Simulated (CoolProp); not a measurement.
A single-stage vapour-compression cycle with CF3OCH3 (HFE-143m): evaporating at 308.15 K (dew point), condensing at 330.15 K (bubble point), superheat 2 K, subcooling 0 K, compressor efficiency 0.8, no pressure losses. Each further row changes one setting.

Values from CoolProp's reference Helmholtz-energy equation of state, Akasaka 2012.

| case | cooling COP | pressure ratio | discharge temperature (K) | refrigerating effect (kJ/kg) | volumetric capacity (kJ/m³) |
|---|---|---|---|---|---|
| as stated | 9.41 | 1.75 | 334.5 | 137 | 4930 |
| evaporating temperature 313.15 K | 12.7 | 1.53 | 333.9 | 139 | 5780 |
| condensing temperature 325.15 K | 12.6 | [?] | [?] | 145 | 5220 |
| subcooling 5 K | 9.97 | 1.75 | 334.5 | 145 | 5220 |
| superheat 12 K | [?] | 1.75 | [?] | 148 | 5030 |
| compressor efficiency 0.7 | [?] | 1.75 | 336.0 | 137 | 4930 |

Q: Complete the blanks.

A: 
- condensing temperature 325.15 K, pressure ratio: 1.55
- condensing temperature 325.15 K, discharge temperature (K): 329.0
- superheat 12 K, cooling COP: 9.55
- superheat 12 K, discharge temperature (K): 344.1
- compressor efficiency 0.7, cooling COP: 8.23
